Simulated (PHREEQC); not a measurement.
PHREEQC input (ion-association model, phreeqc.dat):

```
SOLUTION 1
  temp 25
  units mol/kgw
  pH 7 charge
  S(6) 0.19
  Zn 0.19
  Cl 0.302
  Na 0.032
END
```

Output (species under 1e-10 mol/kgw left out):

```
Initial solution 1.

-----------------------------Solution composition------------------------------

	Elements           Molality       Moles

	Cl                3.020e-01   3.020e-01
	Na                3.200e-02   3.200e-02
	S(6)              1.900e-01   1.900e-01
	Zn                1.900e-01   1.900e-01

----------------------------Description of solution----------------------------

                                       pH  =   0.907      Charge balance
                                       pe  =   4.000
    Specific Conductance (µS/cm,  25°C)  = 67459
                        Density (g/cm³)  =   1.03138
                               Volume (L)  =   1.01067
                        Activity of water  =   0.986
                 Ionic strength (mol/kgw)  =   6.399e-01
                       Mass of water (kg)  =   1.000e+00
                 Total alkalinity (eq/kg)  =  -2.700e-01
                       Temperature (°C)  =  25.00
                  Electrical balance (eq)  =   9.667e-14
 Percent error, 100*(Cat-|An|)/(Cat+|An|)  =   0.00
                               Iterations  =  11
                                  Total H  = 1.112824e+02
                                  Total O  = 5.626622e+01

----------------------------Distribution of species----------------------------

                                               Log       Log       Log    mole V
   Species          Molality    Activity  Molality  Activity     Gamma  cm³/mol

   H+              1.636e-01   1.238e-01    -0.786    -0.907    -0.121      0.00
   H2O             5.551e+01   9.863e-01     1.744    -0.006     0.000     18.07
Cl            3.020e-01
   Cl-             2.766e-01   1.753e-01    -0.558    -0.756    -0.198     18.77
   ZnCl+           1.883e-02   1.191e-02    -1.725    -1.924    -0.199    -15.83
   ZnCl2           1.887e-03   2.187e-03    -2.724    -2.660     0.064    102.03
   ZnCl3-          6.803e-04   4.303e-04    -3.167    -3.366    -0.199     12.74
   ZnCl4-2         1.918e-04   3.782e-05    -3.717    -4.422    -0.705    150.13
   ZnOHCl          1.008e-09   1.168e-09    -8.997    -8.933     0.064     (0)
Na            3.200e-02
   Na+             3.092e-02   2.217e-02    -1.510    -1.654    -0.144     -0.53
   NaSO4-          1.077e-03   7.305e-04    -2.968    -3.136    -0.169     21.00
S(6)          1.900e-01
   HSO4-           1.064e-01   7.909e-02    -0.973    -1.102    -0.129     40.95
   SO4-2           3.537e-02   6.573e-03    -1.451    -2.182    -0.731     17.41
   ZnSO4           3.356e-02   3.889e-02    -1.474    -1.410     0.064     21.71
   Zn(SO4)2-2      6.802e-03   2.078e-03    -2.167    -2.682    -0.515     -5.48
   NaSO4-          1.077e-03   7.305e-04    -2.968    -3.136    -0.169     21.00
Zn            1.900e-01
   Zn+2            1.280e-01   2.524e-02    -0.893    -1.598    -0.705    -24.12
   ZnSO4           3.356e-02   3.889e-02    -1.474    -1.410     0.064     21.71
   ZnCl+           1.883e-02   1.191e-02    -1.725    -1.924    -0.199    -15.83
   Zn(SO4)2-2      6.802e-03   2.078e-03    -2.167    -2.682    -0.515     -5.48
   ZnCl2           1.887e-03   2.187e-03    -2.724    -2.660     0.064    102.03
   ZnCl3-          6.803e-04   4.303e-04    -3.167    -3.366    -0.199     12.74
   ZnCl4-2         1.918e-04   3.782e-05    -3.717    -4.422    -0.705    150.13
   ZnOHCl          1.008e-09   1.168e-09    -8.997    -8.933     0.064     (0)
   ZnOH+           2.967e-10   2.206e-10    -9.528    -9.656    -0.129     (0)

------------------------------Saturation indices-------------------------------

  Phase               SI** log IAP   log K(298 K,   1 atm)

  H2(g)            -9.86    -12.96   -3.10  H2
  H2O(g)           -1.51     -0.01    1.50  H2O
  Halite           -3.98     -2.41    1.57  NaCl
  O2(g)           -63.57    -66.46   -2.89  O2
  Zn(OH)2(e)      -11.30      0.20   11.50  Zn(OH)2

**For a gas, SI = log10(fugacity). Fugacity = pressure * phi / 1 atm.
  For ideal gases, phi = 1.
```

This is a speciation only: nothing precipitates in the calculation. Rows of some solids may be left out of the saturation table. The pe isn't typed and stays at its default of 4, so the indices of metals, sulfur and redox gases mean little. The printed conductance leaves out ions that have no diffusion coefficient in the database.
